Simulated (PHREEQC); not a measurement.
Part of a PHREEQC output (ion-association model, wateq4f.dat) (species under 1e-09 mol/kgw left out):

```
Initial solution 1.

-----------------------------Solution composition------------------------------

	Elements           Molality       Moles

	Al                1.201e-04   1.201e-04
	Ca                6.662e-03   6.662e-03
	Cl                1.684e-03   1.684e-03
	Cu(2)             5.036e-04   5.036e-04
	K                 2.194e-03   2.194e-03
	Mg                9.954e-04   9.954e-04
	Mn(2)             2.348e-04   2.348e-04
	Na                9.787e-03   9.787e-03
	S(6)              1.624e-02   1.624e-02
	Zn                2.004e-05   2.004e-05

----------------------------Description of solution----------------------------

                                       pH  =   2.530
                                       pe  =   9.300
                        Activity of water  =   0.999
                 Ionic strength (mol/kgw)  =   4.308e-02
                       Mass of water (kg)  =   1.000e+00
                 Total alkalinity (eq/kg)  =  -5.160e-03
                       Temperature (°C)  =  20.00
                  Electrical balance (eq)  =   1.699e-04
 Percent error, 100*(Cat-|An|)/(Cat+|An|)  =   0.32
                               Iterations  =   8
                                  Total H  = 1.110176e+02
                                  Total O  = 5.557117e+01

----------------------------Distribution of species----------------------------

                                               Log       Log       Log    mole V
   Species          Molality    Activity  Molality  Activity     Gamma  cm³/mol

   H+              3.429e-03   2.951e-03    -2.465    -2.530    -0.065      0.00
   H2O             5.551e+01   9.993e-01     1.744    -0.000     0.000     18.05
Al            1.201e-04
   AlSO4+          8.780e-05   7.297e-05    -4.056    -4.137    -0.080     (0)
   Al+3            1.747e-05   4.533e-06    -4.758    -5.344    -0.586     (0)
   Al(SO4)2-       1.475e-05   1.225e-05    -4.831    -4.912    -0.080     (0)
   AlHSO4+2        3.843e-08   1.833e-08    -7.415    -7.737    -0.322     (0)
   AlOH+2          2.226e-08   1.097e-08    -7.653    -7.960    -0.307     (0)
Ca            6.662e-03
   Ca+2            4.394e-03   2.171e-03    -2.357    -2.663    -0.306     (0)
   CaSO4           2.224e-03   2.246e-03    -2.653    -2.649     0.004     (0)
   CaHSO4+         4.403e-05   3.659e-05    -4.356    -4.437    -0.080     (0)
Cl            1.684e-03
   Cl-             1.683e-03   1.386e-03    -2.774    -2.858    -0.084     (0)
   CuCl+           5.805e-07   4.800e-07    -6.236    -6.319    -0.083     (0)
   MnCl+           5.548e-07   4.633e-07    -6.256    -6.334    -0.078     (0)
   ZnCl+           2.175e-08   1.799e-08    -7.663    -7.745    -0.083     (0)
Cu(2)         5.036e-04
   Cu+2            3.279e-04   1.650e-04    -3.484    -3.782    -0.298     (0)
   CuSO4           1.751e-04   1.769e-04    -3.757    -3.752     0.004     (0)
   CuCl+           5.805e-07   4.800e-07    -6.236    -6.319    -0.083     (0)
K             2.194e-03
   K+              2.121e-03   1.748e-03    -2.673    -2.758    -0.084     (0)
   KSO4-           7.292e-05   6.110e-05    -4.137    -4.214    -0.077     (0)
Mg            9.954e-04
   Mg+2            6.386e-04   3.223e-04    -3.195    -3.492    -0.297     (0)
   MgSO4           3.568e-04   3.604e-04    -3.448    -3.443     0.004     (0)
Mn(2)         2.348e-04
   Mn+2            1.630e-04   8.203e-05    -3.788    -4.086    -0.298     (0)
   MnSO4           7.127e-05   7.198e-05    -4.147    -4.143     0.004     (0)
   MnCl+           5.548e-07   4.633e-07    -6.256    -6.334    -0.078     (0)
Na            9.787e-03
   Na+             9.537e-03   7.945e-03    -2.021    -2.100    -0.079     (0)
   NaSO4-          2.502e-04   2.097e-04    -3.602    -3.678    -0.077     (0)
S(6)          1.624e-02
   SO4-2           1.123e-02   5.437e-03    -1.950    -2.265    -0.315     (0)
   CaSO4           2.224e-03   2.246e-03    -2.653    -2.649     0.004     (0)
   HSO4-           1.687e-03   1.402e-03    -2.773    -2.853    -0.080     (0)
   MgSO4           3.568e-04   3.604e-04    -3.448    -3.443     0.004     (0)
   NaSO4-          2.502e-04   2.097e-04    -3.602    -3.678    -0.077     (0)
   CuSO4           1.751e-04   1.769e-04    -3.757    -3.752     0.004     (0)
   AlSO4+          8.780e-05   7.297e-05    -4.056    -4.137    -0.080     (0)
   KSO4-           7.292e-05   6.110e-05    -4.137    -4.214    -0.077     (0)
   MnSO4           7.127e-05   7.198e-05    -4.147    -4.143     0.004     (0)
   CaHSO4+         4.403e-05   3.659e-05    -4.356    -4.437    -0.080     (0)
   Al(SO4)2-       1.475e-05   1.225e-05    -4.831    -4.912    -0.080     (0)
   ZnSO4           7.320e-06   7.393e-06    -5.135    -5.131     0.004     (0)
   Zn(SO4)2-2      7.125e-07   3.398e-07    -6.147    -6.469    -0.322     (0)
   AlHSO4+2        3.843e-08   1.833e-08    -7.415    -7.737    -0.322     (0)
Zn            2.004e-05
   Zn+2            1.199e-05   6.032e-06    -4.921    -5.220    -0.298     (0)
   ZnSO4           7.320e-06   7.393e-06    -5.135    -5.131     0.004     (0)
   Zn(SO4)2-2      7.125e-07   3.398e-07    -6.147    -6.469    -0.322     (0)
   ZnCl+           2.175e-08   1.799e-08    -7.663    -7.745    -0.083     (0)

------------------------------Saturation indices-------------------------------

  Phase               SI** log IAP   log K(293 K,   1 atm)

  Al(OH)3(a)       -8.89      2.25   11.13  Al(OH)3
  AlumK            -7.37    -12.63   -5.26  KAl(SO4)2:12H2O
  Alunite          -7.37     -8.14   -0.77  KAl3(SO4)2(OH)6
  Antlerite       -11.78     -3.49    8.29  Cu3(OH)4SO4
  Atacamite       -10.41     -2.83    7.57  Cu2(OH)3Cl
  Basaluminite    -21.04      1.66   22.70  Al4(OH)10SO4
  Bianchite        -5.72     -7.49   -1.76  ZnSO4:6H2O
  Birnessite      -18.97     24.63   43.60  MnO2
  Boehmite         -6.69      2.25    8.94  AlOOH
  Brochantite     -17.56     -2.22   15.34  Cu4(OH)6SO4
  Brucite         -15.61      1.57   17.18  Mg(OH)2
  Chalcanthite     -3.39     -6.05   -2.66  CuSO4:5H2O
  Cu(OH)2          -7.55      1.28    8.83  Cu(OH)2
  CuOCuSO4        -16.74     -4.77   11.97  CuO:CuSO4
  CuSO4            -9.28     -6.05    3.24  CuSO4
  Diaspore         -4.94      2.25    7.19  AlOOH
  Epsomite         -3.58     -5.76   -2.18  MgSO4:7H2O
  Gibbsite         -6.15      2.25    8.40  Al(OH)3
  Goslarite        -5.48     -7.49   -2.00  ZnSO4:7H2O
  Gypsum           -0.35     -4.93   -4.58  CaSO4:2H2O
  H2(g)           -23.66    -26.79   -3.13  H2
  H2O(g)           -1.64     -0.00    1.64  H2O
  Halite           -6.53     -4.96    1.57  NaCl
  Hausmannite     -35.71     26.58   62.29  Mn3O4
  Jurbanite        -1.85     -5.08   -3.23  AlOHSO4
  Langite         -19.50     -2.22   17.29  Cu4(OH)6SO4:H2O
  Manganite       -12.54     12.80   25.34  MnOOH
  Melanothallite  -13.38     -9.50    3.88  CuCl2
  Mirabilite       -5.12     -6.47   -1.35  Na2SO4:10H2O
  MnCl2:4H2O      -12.30     -9.80    2.49  MnCl2:4H2O
  MnSO4            -9.21     -6.35    2.86  MnSO4
  Nsutite         -17.93     24.63   42.56  MnO2
  O2(g)           -37.59    -40.45   -2.85  O2
  Portlandite     -20.79      2.40   23.19  Ca(OH)2
  Pyrochroite     -14.23      0.97   15.20  Mn(OH)2
  Pyrolusite      -17.56     24.63   42.19  MnO2
  Tenorite         -6.53      1.28    7.81  CuO
  Thenardite       -6.29     -6.46   -0.17  Na2SO4
  Zincite(c)      -11.57     -0.16   11.41  ZnO
  Zincosite       -10.73     -7.48    3.25  ZnSO4
  Zn(OH)2-a       -12.61     -0.16   12.45  Zn(OH)2
  Zn(OH)2-b       -11.91     -0.16   11.75  Zn(OH)2
  Zn(OH)2-c       -12.36     -0.16   12.20  Zn(OH)2
  Zn(OH)2-e       -11.66     -0.16   11.50  Zn(OH)2
  Zn(OH)2-g       -11.87     -0.16   11.71  Zn(OH)2
  Zn2(OH)2SO4     -15.14     -7.64    7.50  Zn2(OH)2SO4
  Zn2(OH)3Cl      -20.91     -5.71   15.20  Zn2(OH)3Cl
  Zn3O(SO4)2      -34.92    -15.13   19.80  ZnO:2ZnSO4
  Zn4(OH)6SO4     -36.36     -7.96   28.40  Zn4(OH)6SO4
  Zn5(OH)8Cl2     -50.08    -11.58   38.50  Zn5(OH)8Cl2
  ZnCl2           -18.18    -10.94    7.25  ZnCl2
  ZnMetal         -50.04    -23.82   26.22  Zn
  ZnO(a)          -11.47     -0.16   11.31  ZnO
  ZnSO4:H2O        -7.05     -7.48   -0.44  ZnSO4:H2O

**For a gas, SI = log10(fugacity). Fugacity = pressure * phi / 1 atm.
  For ideal gases, phi = 1.
```

### Question
What share of the Zn does its main species hold, and what mean charge does dissolved Zn carry?

### Answer
Zn+2 holds 60 % of the Zn; over all its species the charge per Zn is 1.13.

Precipitation was switched off in this run. Species that the database lacks are ignored. Rows of some solids may be left out of the saturation table.
